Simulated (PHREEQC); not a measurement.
Na2CO3 is added in steps, without added water, to 1 kg of water holding 0.00047 mol/kgw H2S and 0.051 mol/kgw NaAsO2, at 25 °C. No oxygen is let in. No CO2 enters from the air. The run lets Arsenolite, As2S3(am), Nahcolite, Natron precipitate or redissolve, and no other solid.

Base run: PHREEQC, ion-association model, wateq4f.dat. Each further column changes one thing. The table gives pH.

```json
[
 {"Na2CO3 added (mol)": "0", "base": "10.80", "NaAsO2 from 0.051 to 0.0102 mol/kgw": "10.45", "temperature from 25 to 30 °C": "10.68", "temperature from 25 to 35 °C": "10.57", "no solid may form": "10.80"},
 {"Na2CO3 added (mol)": "0.003906", "base": "10.88", "NaAsO2 from 0.051 to 0.0102 mol/kgw": "10.77", "temperature from 25 to 30 °C": "10.77", "temperature from 25 to 35 °C": "10.66", "no solid may form": "10.88"},
 {"Na2CO3 added (mol)": "0.007031", "base": "10.93", "NaAsO2 from 0.051 to 0.0102 mol/kgw": "10.86", "temperature from 25 to 30 °C": "10.81", "temperature from 25 to 35 °C": "10.70", "no solid may form": "10.93"},
 {"Na2CO3 added (mol)": "0.01094", "base": "10.97", "NaAsO2 from 0.051 to 0.0102 mol/kgw": "10.93", "temperature from 25 to 30 °C": "10.86", "temperature from 25 to 35 °C": "10.75", "no solid may form": "10.97"},
 {"Na2CO3 added (mol)": "0.01406", "base": "11.00", "NaAsO2 from 0.051 to 0.0102 mol/kgw": "10.97", "temperature from 25 to 30 °C": "10.88", "temperature from 25 to 35 °C": "10.77", "no solid may form": "11.00"},
 {"Na2CO3 added (mol)": "0.01797", "base": "11.03", "NaAsO2 from 0.051 to 0.0102 mol/kgw": "11.01", "temperature from 25 to 30 °C": "10.91", "temperature from 25 to 35 °C": "10.80", "no solid may form": "11.03"},
 {"Na2CO3 added (mol)": "0.02109", "base": "11.05", "NaAsO2 from 0.051 to 0.0102 mol/kgw": "11.03", "temperature from 25 to 30 °C": "10.93", "temperature from 25 to 35 °C": "10.82", "no solid may form": "11.05"},
 {"Na2CO3 added (mol)": "0.025", "base": "11.07", "NaAsO2 from 0.051 to 0.0102 mol/kgw": "11.05", "temperature from 25 to 30 °C": "10.95", "temperature from 25 to 35 °C": "10.84", "no solid may form": "11.07"}
]
```

The polysulfide entries of wateq4f.dat were taken out for this run.
